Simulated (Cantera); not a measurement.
Charge: 1 mol TEOS, 0.12 mol CO₂, a varied amount of H₂, 0.47 mol NO, equilibrated at 0.00630 bar.

Equilibrium computed with Cantera from the NASA thermochemical tables; the gas is ideal and each condensed phase is pure. Candidate condensed phases: C, C₆H₆, C₇H₈, C₈H₁₈, H₂O, Si, SiC, SiO₂, Si₂N₂O, Si₃N₄; 151 gas species. The feed counts by its element totals alone. Mutual solubility and eutectic melting of coexisting phases are not modelled. The tables hold silica as quartz up to 1696 K and as liquid above; real silica turns to tridymite and cristobalite and melts near 1996 K. Rates play no part.

### Question
What condenses at these points (T in °C, n(H₂) in mol): (1227, 1.3); (1127, 4); (1027, 5.3); (1077, 0.98); (1027, 17); (1277, 12)?

### Answer
```json
[
 {"T (°C)": "1227", "n(H₂) in mol": "1.3", "condensed phases": "C + SiC", "Si condensed (%)": "99.1"},
 {"T (°C)": "1127", "n(H₂) in mol": "4", "condensed phases": "C + SiC + Si₂N₂O", "Si condensed (%)": "99.4"},
 {"T (°C)": "1027", "n(H₂) in mol": "5.3", "condensed phases": "C + SiO₂ + Si₂N₂O", "Si condensed (%)": "99.9"},
 {"T (°C)": "1077", "n(H₂) in mol": "0.98", "condensed phases": "C + SiC + SiO₂ + Si₂N₂O", "Si condensed (%)": "99.6"},
 {"T (°C)": "1027", "n(H₂) in mol": "17", "condensed phases": "C + SiO₂ + Si₂N₂O", "Si condensed (%)": "99.8"},
 {"T (°C)": "1277", "n(H₂) in mol": "12", "condensed phases": "C + SiC", "Si condensed (%)": "98.9"}
]
```
